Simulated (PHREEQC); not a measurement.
Predominance of Ca at 25 °C: total Ca 8e-06 mol/kgw, in an inert sodium salt; pH is set by adding NaOH or an inert acid, and the ionic strength runs from 0.0011 to 0.32 mol/kgw over the map. No CO2 enters from the air. The second axis is log10 of total P in mol/kgw; Ca is present as Ca, under 0.21 atm of O2. Solids allowed: Portlandite, Hydroxyapatite. Others were left out.  Each point names the form that holds most of the Ca.

The numbers come from PHREEQC with the ion-association model, wateq4f.dat.

```
log total P | pH from 1 to 9 in steps of 0.67
  -1.2 | 1  1  1  1  1  1  1  1  1  2  2  2  4
 -1.62 | 1  1  1  1  1  1  1  1  1  2  2  2  3
 -2.03 | 1  1  1  1  1  1  1  1  1  1  2  2  3
 -2.45 | 1  1  1  1  1  1  1  1  1  1  1  1  3
 -2.87 | 1  1  1  1  1  1  1  1  1  1  1  1  3
 -3.28 | 1  1  1  1  1  1  1  1  1  1  1  1  3
  -3.7 | 1  1  1  1  1  1  1  1  1  1  1  1  3
 -4.12 | 1  1  1  1  1  1  1  1  1  1  1  1  1
 -4.53 | 1  1  1  1  1  1  1  1  1  1  1  1  1
 -4.95 | 1  1  1  1  1  1  1  1  1  1  1  1  1
 -5.37 | 1  1  1  1  1  1  1  1  1  1  1  1  1
 -5.78 | 1  1  1  1  1  1  1  1  1  1  1  1  1
  -6.2 | 1  1  1  1  1  1  1  1  1  1  1  1  1
```

Key: 1 = Ca+2, 2 = CaHPO4 (aq), 3 = Hydroxyapatite (solid), 4 = CaPO4-.

Phases and species missing from the database can't appear, and slow reactions may keep a real system off this map. H3PO4, which wateq4f.dat lacks, is added to it with the constant of phreeqc.dat.
